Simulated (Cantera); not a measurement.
Charge: 1 mol CF₄, 0.028 mol F₂, equilibrated at 3375 K and 0.340 bar.

These are equilibrium values from Cantera (NASA tables, ideal gas, pure condensed phases), not measurements of a reactor. Gases not in the tables: C₂F₆ and larger saturated fluorocarbons. The numbers say what is thermodynamically allowed, not how fast it happens.

```json
[
 {"species": "CF₄", "before": "0.000143", "after": "0.949"},
 {"species": "F", "before": "0.740", "after": "0.0488"},
 {"species": "F₂", "before": "1.34e-5", "after": "0.00218"},
 {"species": "CF₂", "before": "0.138", "after": "<1e-9"},
 {"species": "CF", "before": "0.108", "after": "<1e-9"},
 {"species": "C₃", "before": "0.00816", "after": "<1e-9"},
 {"species": "C", "before": "0.00226", "after": "<1e-9"},
 {"species": "C₂", "before": "0.00140", "after": "<1e-9"},
 {"species": "CF₃", "before": "0.00103", "after": "<1e-9"},
 {"species": "C₅", "before": "0.000166", "after": "<1e-9"},
 {"species": "C₂F₂", "before": "0.000127", "after": "<1e-9"}
]
```
Gas species are given as mole fractions.

Question: What was changed between the two runs?
(A) temperature from 3375 K to 1225 K
(B) F₂ from 0.028 to 2.1 mol
(C) CF₄ replaced by C₂F₆
(D) temperature from 3375 K to 2375 K

Answer: A, temperature from 3375 K to 1225 K
